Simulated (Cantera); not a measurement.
Charge: 1 mol Ti(NMe2)4, 0.31 mol H2O, equilibrated at 12000 Pa.

Equilibrium computed with Cantera from the NASA thermochemical tables; the gas is ideal and each condensed phase is pure. Candidate condensed phases: C, C6H6, C7H8, C8H18, H2O, Ti, TiC, TiN, TiO, TiO2, Ti2O3, Ti3O5, Ti4O7; 139 gas species. The feed counts by its element totals alone. TiN: taken at fixed stoichiometry. Equilibrium is a limit: real reactors are often held back by kinetics, nucleation or transport. All values below are at 1223 K.

Base state: H2 0.870, N2 0.106, CO 0.0219, CH4 0.00121, H2O 4.60e-5, HCN 2.91e-5 (mole fractions); condensed: C(graphite) + TiN(s).

**Question.** What changes in the equilibrium state with this change: H2O from 0.31 to 0.18 mol?

**Answer.** 
```json
[
 {"species": "H2", "before": "0.870", "after": "0.877"},
 {"species": "N2", "before": "0.106", "after": "0.108"},
 {"species": "CO", "before": "0.0219", "after": "0.0130"},
 {"species": "H2O", "before": "4.60e-5", "after": "2.74e-5"},
 {"species": "CH4", "before": "0.00121", "after": "0.00123"},
 {"species": "C(graphite), mol", "before": "7.67", "after": "7.80"},
 {"species": "TiN(s), mol", "before": "1.00", "after": "1.00"}
]
```

**Question.** What changes in the equilibrium state with this change: Ti(NMe2)4 replaced by Ti(OiPr)4?

**Answer.** 
| species | before | after |
|---|---|---|
| H2 | 0.870 | 0.847 |
| CO | 0.0219 | 0.152 |
| CH4 | 0.00121 | 0.00115 |
| N2 | 0.106 | 0 |
| HCN | 2.91e-5 | 0 |
| CO2 | 7.94e-7 | 3.79e-5 |
| H2O | 4.60e-5 | 0.000310 |
| C(graphite), mol | 7.67 | 9.43 |
| TiN(s), mol | 1.00 | 0 |
| Ti4O7(s), mol | 0 | 0.250 |
Condensed phases not in the tables: Magnéli phases beyond Ti4O7.
